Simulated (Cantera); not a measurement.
What does this Cantera script print?

```python
import numpy as np
import cantera as ct

gas_names = """
    Cs N2 H2
""".split()
cond_names = """
    NH4CL(a) NH4CL(b) CsCL(a) CsCL(b) CsCL(L)
""".split()


# ... load() reads the species with a 1 bar reference pressure and builds the phases ...
species = {s.name: s for s in load("nasa_gas.yaml", gas_names) + load("nasa_condensed.yaml", cond_names)}
# Each term lists the table entries of one substance; the one whose range holds T is used.
reactions = {
    '2 Cs(g) + 2 NH4Cl = 2 CsCl + N2(g) + 4 H2(g)':
        [(-2, ['Cs']), (-2, ['NH4CL(a)', 'NH4CL(b)']), (2, ['CsCL(a)', 'CsCL(b)', 'CsCL(L)']), (1, ['N2']), (4, ['H2'])],
}


def pick(names, T):
    return next(species[n] for n in names if species[n].thermo.min_temp <= T <= species[n].thermo.max_temp)


results = []
for label, terms in reactions.items():
    print(label)
    print("     T/K   dH/kJ  dS/(J/K)   dG/kJ   log10 K")
    for T in [300, 525, 550, 575, 600, 625]:
        used = [(nu, pick(names, T)) for nu, names in terms]
        dH = sum(nu * s.thermo.h(T) for nu, s in used) / 1e6
        dS = sum(nu * s.thermo.s(T) for nu, s in used) / 1e3
        dG = dH - T * dS / 1e3
        logK = -dG * 1e6 / (ct.gas_constant * T * np.log(10))
        results.append((label, T, dH, dS, dG, logK, [s.name for _, s in used]))
        print(f"{T:8g} {dH:8.1f} {dS:8.1f} {dG:8.1f} {logK:8.2f}")
```

It prints:

```
2 Cs(g) + 2 NH4Cl = 2 CsCl + N2(g) + 4 H2(g)
     T/K   dH/kJ  dS/(J/K)   dG/kJ   log10 K
     300   -409.5    375.8   -522.2    90.93
     525   -412.6    370.3   -607.0    60.39
     550   -411.8    371.8   -616.3    58.53
     575   -411.1    373.0   -625.6    56.83
     600   -410.6    373.9   -634.9    55.28
     625   -410.1    374.7   -644.3    53.85
```

Cantera with NASA thermochemical tables; ideal gases at 1 bar, condensed phases pure. Condensed species are held in their standard states even where they would react or evaporate.
